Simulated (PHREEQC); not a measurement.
**Leach liquor: speciation**

Solution (25 °C): 7.5 mmol/kgw H2SO4 and 14 mmol/kgw CuSO4. Closed to the air; pH follows from the charge balance.

Computed with PHREEQC (ion-association model, wateq4f.dat).

Question: Give the saturation index SI = log(IAP/K) of Tenorite (CuO), Chalcanthite (CuSO4:5H2O), before anything precipitates. Which could form?

Answer: Tenorite -5.81; Chalcanthite -1.99. All of them are undersaturated. (pH 2.08.)
